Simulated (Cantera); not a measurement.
Gas-phase reforming

An isothermal, constant-pressure homogeneous reactor starts with 43.5 % CH4, 56.5 % CO2, at 1375 K and 1900000 Pa.

Computed with Cantera and GRI-Mech 3.0 (53 species, 325 reactions). The pressure lies above the range GRI-Mech 3.0 was tuned for (to about 10 atm).

| t (s) | x CH4 | x CO2 | x H2O2 | x CH2O | x C2H | x C2H6 |
|---|---|---|---|---|---|---|
| 1.00e-6 | 0.435 | 0.565 | <1e-12 | <1e-12 | <1e-12 | 9.06e-12 |
| 5.90e-6 | 0.435 | 0.565 | <1e-12 | 1.70e-12 | <1e-12 | 1.87e-9 |
| 3.48e-5 | 0.435 | 0.565 | <1e-12 | 2.81e-10 | <1e-12 | 3.25e-7 |
| 0.000205 | 0.435 | 0.565 | <1e-12 | 9.52e-9 | <1e-12 | 1.12e-5 |
| 0.00121 | 0.435 | 0.565 | <1e-12 | 6.56e-8 | <1e-12 | 8.25e-5 |
| 0.00713 | 0.434 | 0.565 | <1e-12 | 2.34e-7 | <1e-12 | 0.000424 |
| 0.0421 | 0.427 | 0.563 | <1e-12 | 3.18e-7 | <1e-12 | 0.000850 |
| 0.248 | 0.388 | 0.543 | <1e-12 | 2.86e-7 | 1.06e-11 | 0.000663 |
| 1.46 | 0.255 | 0.397 | <1e-12 | 7.63e-7 | 6.11e-11 | 0.00105 |
| 8.63 | 0.196 | 0.280 | <1e-12 | 8.98e-7 | 7.11e-11 | 0.00118 |
| 50.9 | 0.198 | 0.208 | <1e-12 | 5.99e-7 | 1.35e-11 | 0.000738 |
| 300 | 0.143 | 0.123 | <1e-12 | 7.90e-7 | <1e-12 | 0.000208 |
x: mole fraction; the columns are a selection and need not sum to one.

Equilibrium at this temperature and pressure: CH4 0.00592, CO2 0.0286, H2O2 <1e-12, CH2O 1.80e-6, C2H <1e-12, C2H6 1.69e-7 (gas phase only).
